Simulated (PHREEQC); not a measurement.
LiOH is added in steps, without added water, to 1 kg of water holding 0.019 mol/kgw HF, 0.00039 mol/kgw NH4HF2 and 0.00026 mol/kgw (NH4)2SiF6, at 20 °C. Oxygen is held at 0.21 atm. No CO2 enters from the air. Precipitation was switched off in this run.

Base run: PHREEQC, ion-association model, wateq4f.dat. Each further column changes one thing. The table gives H4SiO4 (mol/kgw).

```json
[
 {"LiOH added (mol)": "0", "base": "5.80e-10", "0.00061 mol/kgw Ca(OH)2 added": "4.89e-10", "temperature from 20 to 70 °C": "___", "NH4HF2 from 0.00039 to 0.000195 mol/kgw": "6.61e-10", "solids may form": "5.80e-10"},
 {"LiOH added (mol)": "0.0024", "base": "4.33e-10", "0.00061 mol/kgw Ca(OH)2 added": "3.97e-10", "temperature from 20 to 70 °C": "1.13e-6", "NH4HF2 from 0.00039 to 0.000195 mol/kgw": "4.89e-10", "solids may form": "4.33e-10"},
 {"LiOH added (mol)": "0.0048", "base": "3.83e-10", "0.00061 mol/kgw Ca(OH)2 added": "___", "temperature from 20 to 70 °C": "8.69e-7", "NH4HF2 from 0.00039 to 0.000195 mol/kgw": "4.29e-10", "solids may form": "3.83e-10"},
 {"LiOH added (mol)": "0.0084", "base": "4.82e-10", "0.00061 mol/kgw Ca(OH)2 added": "5.97e-10", "temperature from 20 to 70 °C": "1.04e-6", "NH4HF2 from 0.00039 to 0.000195 mol/kgw": "5.40e-10", "solids may form": "4.82e-10"},
 {"LiOH added (mol)": "0.0108", "base": "7.90e-10", "0.00061 mol/kgw Ca(OH)2 added": "1.17e-9", "temperature from 20 to 70 °C": "1.72e-6", "NH4HF2 from 0.00039 to 0.000195 mol/kgw": "8.94e-10", "solids may form": "7.90e-10"},
 {"LiOH added (mol)": "0.0132", "base": "1.91e-9", "0.00061 mol/kgw Ca(OH)2 added": "3.80e-9", "temperature from 20 to 70 °C": "4.23e-6", "NH4HF2 from 0.00039 to 0.000195 mol/kgw": "2.23e-9", "solids may form": "1.91e-9"},
 {"LiOH added (mol)": "0.0156", "base": "9.38e-9", "0.00061 mol/kgw Ca(OH)2 added": "3.74e-8", "temperature from 20 to 70 °C": "1.90e-5", "NH4HF2 from 0.00039 to 0.000195 mol/kgw": "1.18e-8", "solids may form": "9.38e-9"},
 {"LiOH added (mol)": "0.0192", "base": "4.72e-5", "0.00061 mol/kgw Ca(OH)2 added": "0.000260", "temperature from 20 to 70 °C": "___", "NH4HF2 from 0.00039 to 0.000195 mol/kgw": "8.08e-5", "solids may form": "4.72e-5"},
 {"LiOH added (mol)": "0.0216", "base": "6.33e-5", "0.00061 mol/kgw Ca(OH)2 added": "1.10e-5", "temperature from 20 to 70 °C": "___", "NH4HF2 from 0.00039 to 0.000195 mol/kgw": "2.81e-5", "solids may form": "6.33e-5"},
 {"LiOH added (mol)": "0.024", "base": "5.67e-6", "0.00061 mol/kgw Ca(OH)2 added": "___", "temperature from 20 to 70 °C": "___", "NH4HF2 from 0.00039 to 0.000195 mol/kgw": "___", "solids may form": "5.67e-6"}
]
```

Task: Fill in the missing entries.

Result: 
- 0, temperature from 20 to 70 °C: 1.98e-6
- 0.0048, 0.00061 mol/kgw Ca(OH)2 added: 3.91e-10
- 0.0192, temperature from 20 to 70 °C: 0.000229
- 0.0216, temperature from 20 to 70 °C: 0.000149
- 0.024, 0.00061 mol/kgw Ca(OH)2 added: 3.79e-6
- 0.024, temperature from 20 to 70 °C: 2.95e-5
- 0.024, NH4HF2 from 0.00039 to 0.000195 mol/kgw: 4.89e-6

wateq4f.dat counts part of the HF as a dimer, H2F2, which phreeqc.dat doesn't know; its constant is uncertain. SiF6-2 is the database's only silicon fluoride. In at least one series the solution becomes supersaturated in solids that the run did not let form, among them Fluorite. Constants without temperature data keep their 25 °C values here. Solids allowed in the column 'solids may form': SiO2(a).
